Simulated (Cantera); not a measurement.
An isothermal, constant-pressure homogeneous reactor starts with CH4 : CO2 : N2 = 1 : 2 : 0.058 (molar parts), at 1498 K and 101000 Pa.

Detailed kinetics in Cantera: GRI-Mech 3.0 (53 species, 325 reactions).

Q: Predict: x(CH4) at 7.00 s; x(CO2) at 7.00 s; x(OH) at 7.00 s; x(CH2) at 7.00 s; x(HCO) at 7.00 s; x(H) at 7.00 s; x(CO) at 7.00 s.

A: 
| Quantity | Result |
|---|---|
| x(CH4) at 7.00 s | 0.0244 (gas-phase equilibrium 4.38e-7) |
| x(CO2) at 7.00 s | 0.171 (gas-phase equilibrium 0.0820) |
| x(OH) at 7.00 s | 2.23e-7 (gas-phase equilibrium 1.07e-7) |
| x(CH2) at 7.00 s | 2.98e-9 (gas-phase equilibrium <1e-12) |
| x(HCO) at 7.00 s | 4.52e-9 (gas-phase equilibrium 7.65e-9) |
| x(H) at 7.00 s | 6.99e-6 (gas-phase equilibrium 9.09e-6) |
| x(CO) at 7.00 s | 0.385 (gas-phase equilibrium 0.511) |
